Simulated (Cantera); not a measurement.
# Stirred combustor or abatement burner

A perfectly stirred reactor is fed with 9.26 % C2H6, 19.1 % O2, 71.7 % N2, equivalence ratio 1.7, at 760 Torr; it is adiabatic with a 548 K inlet, and is followed from long to short residence time, starting on the burning branch (τ in s: 0.023, 0.011, 0.0052, 0.0025, 0.0012, 0.00057, 0.00027, 0.00013, 6.3e-05, 3e-05, 1.4e-05, 6.9e-06, 3.3e-06).

Detailed kinetics in Cantera: GRI-Mech 3.0 (53 species, 325 reactions).

| τ (s) | T (K) | x C2H6 | x O2 | x CH2 | x H2 | x C2H4 | x HCO |
|---|---|---|---|---|---|---|---|
| 0.023 | 2000 | 7.39e-6 | 0.000416 | 4.85e-6 | 0.0941 | 2.67e-5 | 2.66e-7 |
| 0.011 | 1997 | 1.41e-5 | 0.000713 | 8.29e-6 | 0.0914 | 4.81e-5 | 4.79e-7 |
| 0.0052 | 1991 | 2.72e-5 | 0.00122 | 1.39e-5 | 0.0886 | 8.58e-5 | 8.95e-7 |
| 0.0025 | 1980 | 5.24e-5 | 0.00210 | 2.22e-5 | 0.0855 | 0.000153 | 1.67e-6 |
| 0.0012 | 1961 | 0.000106 | 0.00375 | 3.38e-5 | 0.0818 | 0.000286 | 3.13e-6 |
| 0.00057 | 1922 | 0.000246 | 0.00738 | 4.74e-5 | 0.0771 | 0.000617 | 5.95e-6 |
| 0.00027 | 548 | 0.0926 | 0.191 | <1e-12 | <1e-12 | <1e-12 | <1e-12 |
| 0.00013 | 548 | 0.0926 | 0.191 | <1e-12 | <1e-12 | <1e-12 | <1e-12 |
| 6.3e-5 | 548 | 0.0926 | 0.191 | <1e-12 | <1e-12 | <1e-12 | <1e-12 |
| 3.0e-5 | 548 | 0.0926 | 0.191 | <1e-12 | <1e-12 | <1e-12 | <1e-12 |
| 1.4e-5 | 548 | 0.0926 | 0.191 | <1e-12 | <1e-12 | <1e-12 | <1e-12 |
| 6.9e-6 | 548 | 0.0926 | 0.191 | <1e-12 | <1e-12 | <1e-12 | <1e-12 |
| 3.3e-6 | 548 | 0.0926 | 0.191 | <1e-12 | <1e-12 | <1e-12 | <1e-12 |
x: mole fraction; the columns are a selection and need not sum to one.
